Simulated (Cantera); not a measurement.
Standard-state values (1 bar) from the NASA 1993 polynomials, evaluated with Cantera. Values are per mole of reaction as written; species without (g) are pure solids or liquids, kept so even where they would boil at 1 bar.

Between 1150 and 1325 K, where is each reaction favourable under standard conditions?
- 5 O₂(g) + 2 CrN = 2 CrO₃(g) + 2 NO₂(g)
- 5 O₃(g) + 3 Cr₂N = 3 NO₂(g) + 3 Cr₂O₃
- 3 Cr₂O₃ + 3 N₂O(g) = 6 CrN + 4 O₃(g)


- 5 O₂(g) + 2 CrN = 2 CrO₃(g) + 2 NO₂(g): ΔG° is -158 kJ at 1150 K and -136 kJ at 1325 K; it stays negative (K > 1). ΔH° is -307 kJ and ΔS° -129 J/K at 1325 K.
- 5 O₃(g) + 3 Cr₂N = 3 NO₂(g) + 3 Cr₂O₃: ΔG° is -3157 kJ at 1150 K and -3085 kJ at 1325 K; it stays negative (K > 1). ΔH° is -3633 kJ and ΔS° -414 J/K at 1325 K.
- 3 Cr₂O₃ + 3 N₂O(g) = 6 CrN + 4 O₃(g): ΔG° is 2704 kJ at 1150 K and 2656 kJ at 1325 K; it stays positive (K < 1). ΔH° is 3019 kJ and ΔS° 274 J/K at 1325 K.
